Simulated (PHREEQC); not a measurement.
Part of a PHREEQC output (ion-association model, phreeqc.dat) (species under 1e-09 mol/kgw left out):

```
Initial solution 1.

-----------------------------Solution composition------------------------------

	Elements           Molality       Moles

	Al                4.229e-05   4.229e-05
	Ca                3.646e-03   3.646e-03
	Cl                3.783e-04   3.783e-04
	Cu(2)             5.309e-06   5.309e-06
	K                 1.887e-04   1.887e-04
	Mg                2.462e-04   2.462e-04
	Na                2.127e-03   2.127e-03  Charge balance
	O(0)              2.834e-06   2.834e-06
	S(6)              8.628e-03   8.628e-03

----------------------------Description of solution----------------------------

                                       pH  =   2.340
                                       pe  =   8.100
    Specific Conductance (µS/cm,  40°C)  = 3876
                        Density (g/cm³)  =   0.99312
                               Volume (L)  =   1.00799
                        Activity of water  =   1.000
                 Ionic strength (mol/kgw)  =   2.145e-02
                       Mass of water (kg)  =   1.000e+00
                 Total alkalinity (eq/kg)  =  -7.396e-03
                       Temperature (°C)  =  40.00
                  Electrical balance (eq)  =   2.429e-17
 Percent error, 100*(Cat-|An|)/(Cat+|An|)  =   0.00
                               Iterations  =   8
                                  Total H  = 1.110198e+02
                                  Total O  = 5.554073e+01

---------------------------------Redox couples---------------------------------

	Redox couple             pe  Eh (volts)

	O(-2)/O(0)          16.5353      1.0274

----------------------------Distribution of species----------------------------

                                               Log       Log       Log    mole V
   Species          Molality    Activity  Molality  Activity     Gamma  cm³/mol

   H+              5.169e-03   4.571e-03    -2.287    -2.340    -0.053      0.00
   H2O             5.551e+01   9.997e-01     1.744    -0.000     0.000     18.16
Al            4.229e-05
   AlSO4+          3.175e-05   2.747e-05    -4.498    -4.561    -0.063     (0)
   Al+3            7.267e-06   2.401e-06    -5.139    -5.620    -0.481    -42.64
   Al(SO4)2-       3.226e-06   2.790e-06    -5.491    -5.554    -0.063     (0)
   AlOH+2          2.352e-08   1.343e-08    -7.628    -7.872    -0.243    -27.98
   AlHSO4+2        2.348e-08   1.307e-08    -7.629    -7.884    -0.254     (0)
Ca            3.646e-03
   Ca+2            2.695e-03   1.538e-03    -2.569    -2.813    -0.244    -17.73
   CaSO4           9.108e-04   9.153e-04    -3.041    -3.038     0.002      7.96
   CaHSO4+         4.042e-05   3.492e-05    -4.393    -4.457    -0.064     (0)
Cl            3.783e-04
   Cl-             3.783e-04   3.258e-04    -3.422    -3.487    -0.065     18.41
   CuCl+           4.516e-09   3.895e-09    -8.345    -8.410    -0.064     -2.42
Cu(2)         5.309e-06
   Cu+2            3.816e-06   2.207e-06    -5.418    -5.656    -0.238    -26.49
   CuSO4           1.488e-06   1.495e-06    -5.827    -5.825     0.002     14.62
   CuCl+           4.516e-09   3.895e-09    -8.345    -8.410    -0.064     -2.42
K             1.887e-04
   K+              1.837e-04   1.581e-04    -3.736    -3.801    -0.065      9.51
   KSO4-           4.929e-06   4.284e-06    -5.307    -5.368    -0.061     34.45
Mg            2.462e-04
   Mg+2            1.553e-04   8.975e-05    -3.809    -4.047    -0.238    -22.00
   MgSO4           9.092e-05   9.137e-05    -4.041    -4.039     0.002      6.30
Na            2.127e-03
   Na+             2.093e-03   1.813e-03    -2.679    -2.742    -0.062     -0.68
   NaSO4-          3.440e-05   2.991e-05    -4.463    -4.524    -0.061     14.08
O(0)          2.834e-06
   O2              1.417e-06   1.424e-06    -5.849    -5.846     0.002     31.40
S(6)          8.628e-03
   SO4-2           5.321e-03   3.006e-03    -2.274    -2.522    -0.248     16.27
   HSO4-           2.186e-03   1.888e-03    -2.660    -2.724    -0.064     41.13
   CaSO4           9.108e-04   9.153e-04    -3.041    -3.038     0.002      7.96
   MgSO4           9.092e-05   9.137e-05    -4.041    -4.039     0.002      6.30
   CaHSO4+         4.042e-05   3.492e-05    -4.393    -4.457    -0.064     (0)
   NaSO4-          3.440e-05   2.991e-05    -4.463    -4.524    -0.061     14.08
   AlSO4+          3.175e-05   2.747e-05    -4.498    -4.561    -0.063     (0)
   KSO4-           4.929e-06   4.284e-06    -5.307    -5.368    -0.061     34.45
   Al(SO4)2-       3.226e-06   2.790e-06    -5.491    -5.554    -0.063     (0)
   CuSO4           1.488e-06   1.495e-06    -5.827    -5.825     0.002     14.62
   AlHSO4+2        2.348e-08   1.307e-08    -7.629    -7.884    -0.254     (0)

------------------------------Saturation indices-------------------------------

  Phase               SI** log IAP   log K(313 K,   1 atm)

  Al(OH)3(a)       -8.47      1.40    9.87  Al(OH)3
  Alunite          -8.50    -11.66   -3.16  KAl3(SO4)2(OH)6
  Gibbsite         -5.91      1.40    7.31  Al(OH)3
  Gypsum           -0.74     -5.34   -4.60  CaSO4:2H2O
  H2(g)           -20.96    -24.09   -3.13  H2
  H2O(g)           -1.14     -0.00    1.14  H2O
  Halite           -7.81     -6.23    1.58  NaCl
  O2(g)            -2.86     -5.85   -2.98  O2
  Sylvite          -8.26     -7.29    0.97  KCl

**For a gas, SI = log10(fugacity). Fugacity = pressure * phi / 1 atm.
  For ideal gases, phi = 1.
```

Task: What share of the Ca does its main species hold, and what mean charge does dissolved Ca carry?

Result: Ca+2 holds 74 % of the Ca; over all its species the charge per Ca is 1.49.

This is a speciation only: nothing precipitates in the calculation. At this temperature some constants are extrapolated from 25 °C, and those without enthalpy data are left unchanged. Rows of some solids may be left out of the saturation table. Solids whose constants lack an enthalpy keep their 25 °C log K in the table.
